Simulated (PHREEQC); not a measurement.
0.034 mol of Quartz (SiO2) reacts with 1 kg of water at 60 °C by the database's rate law, with 2.3 m² per mol, salt factor 1. Oxygen is held at 0.21 atm. CO2 is held at log p = -0.5 (atm). Nothing may precipitate in this run.

All values are PHREEQC results (ion-association model, phreeqc.dat), not measurements.

```json
[
 {"time (s)": "7000", "pH": "4.29", "dissolved Si (mol/kgw)": "5.04e-10", "SI of Quartz": "-5.78"},
 {"time (s)": "11100", "pH": "4.29", "dissolved Si (mol/kgw)": "7.99e-10", "SI of Quartz": "-5.58"},
 {"time (s)": "17600", "pH": "4.29", "dissolved Si (mol/kgw)": "1.27e-9", "SI of Quartz": "-5.38"},
 {"time (s)": "27900", "pH": "4.29", "dissolved Si (mol/kgw)": "2.01e-9", "SI of Quartz": "-5.18"},
 {"time (s)": "44200", "pH": "4.29", "dissolved Si (mol/kgw)": "3.18e-9", "SI of Quartz": "-4.98"},
 {"time (s)": "70000", "pH": "4.29", "dissolved Si (mol/kgw)": "5.04e-9", "SI of Quartz": "-4.78"},
 {"time (s)": "111000", "pH": "4.29", "dissolved Si (mol/kgw)": "7.99e-9", "SI of Quartz": "-4.58"},
 {"time (s)": "176000", "pH": "4.29", "dissolved Si (mol/kgw)": "1.27e-8", "SI of Quartz": "-4.38"},
 {"time (s)": "279000", "pH": "4.29", "dissolved Si (mol/kgw)": "2.01e-8", "SI of Quartz": "-4.18"},
 {"time (s)": "442000", "pH": "4.29", "dissolved Si (mol/kgw)": "3.18e-8", "SI of Quartz": "-3.98"},
 {"time (s)": "700000", "pH": "4.29", "dissolved Si (mol/kgw)": "5.04e-8", "SI of Quartz": "-3.78"},
 {"time (s)": "1110000", "pH": "4.29", "dissolved Si (mol/kgw)": "7.99e-8", "SI of Quartz": "-3.58"},
 {"time (s)": "1760000", "pH": "4.29", "dissolved Si (mol/kgw)": "1.27e-7", "SI of Quartz": "-3.38"},
 {"time (s)": "2790000", "pH": "4.29", "dissolved Si (mol/kgw)": "2.01e-7", "SI of Quartz": "-3.18"},
 {"time (s)": "4420000", "pH": "4.29", "dissolved Si (mol/kgw)": "3.18e-7", "SI of Quartz": "-2.98"},
 {"time (s)": "7000000", "pH": "4.29", "dissolved Si (mol/kgw)": "5.04e-7", "SI of Quartz": "-2.78"}
]
```

Away from 25 °C the constants follow the database's enthalpies or fits; those with neither stay at their 25 °C values.
